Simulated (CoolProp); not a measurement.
A single-stage vapour-compression cycle with the fluid: evaporating at 248.15 K (dew point), condensing at 293.15 K (bubble point), superheat 0 K, subcooling 5 K, compressor efficiency 0.85, no pressure losses. The same conditions are run with several fluids, on thermodynamics alone (safety and materials aside).

The numbers come from the reference Helmholtz-energy equation of state of each fluid (R245fa: Akasaka 2015; R13: Platzer 1990; n-perfluorobutane: Gao 2022; CF3OCH3 (HFE-143m): Akasaka 2012; CH3F (R41): Lemmon 2006; sulfur dioxide: Gao 2016) in CoolProp. The equations of Platzer and Polt are older, rougher fits.

```csv
fluid,cooling COP,pressure ratio,discharge temperature (K),refrigerating effect (kJ/kg),volumetric capacity (kJ/m³)
R245fa,4.09,8.31,301.2,167,162
R13,3.01,3.24,309.8,66.7,4140
n-perfluorobutane,3.46,6.27,293.1,60.8,260
CF3OCH3 (HFE-143m),3.98,5.20,302.9,160,774
CH3F (R41),3.52,3.50,340.4,295,5720
sulfur dioxide,4.01,6.69,387.7,348,543
```

The compression ends wet for: n-perfluorobutane.
